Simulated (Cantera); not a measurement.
Charge: 1 mol CHF3, at 10000 Pa.

Cantera equilibrium calculation (NASA polynomials, part measured and part estimated; ideal gas, pure solids and liquids). Candidate condensed phases: C, C6H6, C7H8, C8H18; 95 gas species. Gases not in the tables: C2F6 and larger saturated fluorocarbons. The numbers say what is thermodynamically allowed, not how fast it happens. All values below are at 1700 K.

Base state: HF 0.666, CF4 0.332, CF2 0.00108, CF3 0.000207, F 0.000167 (mole fractions); condensed: C(graphite).

Question: What changes in the equilibrium state with this change: CHF3 replaced by C2F6?

Answer: 
```json
[
 {"species": "CF4", "before": "0.332", "after": "0.997"},
 {"species": "CF2", "before": "0.00108", "after": "0.00187"},
 {"species": "CF3", "before": "0.000207", "after": "0.000471"},
 {"species": "HF", "before": "0.666", "after": "0"},
 {"species": "F", "before": "0.000167", "after": "0.000220"},
 {"species": "C(graphite), mol", "before": "0.499", "after": "0.499"}
]
```
The feed counts by its element totals alone.

Question: What changes in the equilibrium state with this change: pressure from 10000 Pa to 9.70 Pa?

Answer: 
```csv
species,before,after
HF,0.666,0.641
CF4,0.332,0.296
CF2,0.00108,0.0327
F,0.000167,0.0295
CF,1.34e-7,2.36e-5
CF3,0.000207,0.00107
"C(graphite), mol",0.499,0.486
```
